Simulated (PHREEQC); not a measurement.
Predominance of Si at 25 °C: total Si 1e-06 mol/kgw, Cl 0.00063, in an inert sodium salt; pH is set by adding NaOH or an inert acid, and the ionic strength runs from 0.10 to 0.55 mol/kgw over the map. No CO2 enters from the air. The second axis is log10 of total F in mol/kgw; Si is present as Si, under 0.21 atm of O2. Only these solids could form: Quartz.  Each point names the form that holds most of the Si.

The numbers come from PHREEQC with the ion-association model, wateq4f.dat.

```
log total F | pH from 4 to 13 in steps of 0.56
    -1 | ddddaaaaaabbbbbbc
 -1.33 | dddaaaaaaaabbbbbc
 -1.67 | ddaaaaaaaaabbbbbc
    -2 | daaaaaaaaaabbbbbc
 -2.33 | aaaaaaaaaaabbbbbc
 -2.67 | aaaaaaaaaaabbbbbc
    -3 | aaaaaaaaaaabbbbbc
 -3.33 | aaaaaaaaaaabbbbbc
 -3.67 | aaaaaaaaaaabbbbbc
    -4 | aaaaaaaaaaabbbbbc
 -4.33 | aaaaaaaaaaabbbbbc
 -4.67 | aaaaaaaaaaabbbbbc
    -5 | aaaaaaaaaaabbbbbc
```

Key: a = H4SiO4 (aq), b = H3SiO4-, c = H2SiO4-2, d = SiF6-2.

Phases and species missing from the database can't appear, and slow reactions may keep a real system off this map. SiF6-2 is the database's only silicon fluoride.
